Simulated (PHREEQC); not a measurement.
0.5 mol of Quartz (SiO2) is brought to equilibrium with 1 kg of water, with rising amounts of NaHS, at 25 °C. The system is closed to oxygen. No CO2 enters from the air. The run lets Quartz precipitate or redissolve, and no other solid.

The numbers come from PHREEQC with the ion-association model, phreeqc.dat.

```json
[
 {"NaHS added (mol)": "0", "pH": "6.80", "dissolved Si (mol/kgw)": "0.000105", "H3SiO4- (mol/kgw)": "9.66e-8"},
 {"NaHS added (mol)": "0.00208", "pH": "8.90", "dissolved Si (mol/kgw)": "0.000117", "H3SiO4- (mol/kgw)": "1.29e-5"},
 {"NaHS added (mol)": "0.00417", "pH": "9.04", "dissolved Si (mol/kgw)": "0.000123", "H3SiO4- (mol/kgw)": "1.81e-5"},
 {"NaHS added (mol)": "0.00625", "pH": "9.12", "dissolved Si (mol/kgw)": "[?]", "H3SiO4- (mol/kgw)": "2.21e-5"},
 {"NaHS added (mol)": "0.00833", "pH": "9.17", "dissolved Si (mol/kgw)": "0.000130", "H3SiO4- (mol/kgw)": "2.53e-5"},
 {"NaHS added (mol)": "0.0104", "pH": "9.22", "dissolved Si (mol/kgw)": "0.000132", "H3SiO4- (mol/kgw)": "2.81e-5"},
 {"NaHS added (mol)": "0.0125", "pH": "9.25", "dissolved Si (mol/kgw)": "0.000135", "H3SiO4- (mol/kgw)": "3.06e-5"},
 {"NaHS added (mol)": "0.0146", "pH": "9.28", "dissolved Si (mol/kgw)": "0.000137", "H3SiO4- (mol/kgw)": "3.29e-5"},
 {"NaHS added (mol)": "0.0167", "pH": "9.30", "dissolved Si (mol/kgw)": "0.000139", "H3SiO4- (mol/kgw)": "3.49e-5"},
 {"NaHS added (mol)": "0.0187", "pH": "9.32", "dissolved Si (mol/kgw)": "0.000141", "H3SiO4- (mol/kgw)": "3.67e-5"},
 {"NaHS added (mol)": "0.0208", "pH": "9.34", "dissolved Si (mol/kgw)": "[?]", "H3SiO4- (mol/kgw)": "3.85e-5"},
 {"NaHS added (mol)": "0.0229", "pH": "[?]", "dissolved Si (mol/kgw)": "0.000144", "H3SiO4- (mol/kgw)": "4.01e-5"},
 {"NaHS added (mol)": "0.025", "pH": "9.37", "dissolved Si (mol/kgw)": "0.000145", "H3SiO4- (mol/kgw)": "4.16e-5"}
]
```

Q: Complete the blanks.

A: 
- 0.00625, dissolved Si (mol/kgw): 0.000126
- 0.0208, dissolved Si (mol/kgw): 0.000142
- 0.0229, pH: 9.35

Species that the database lacks are ignored.
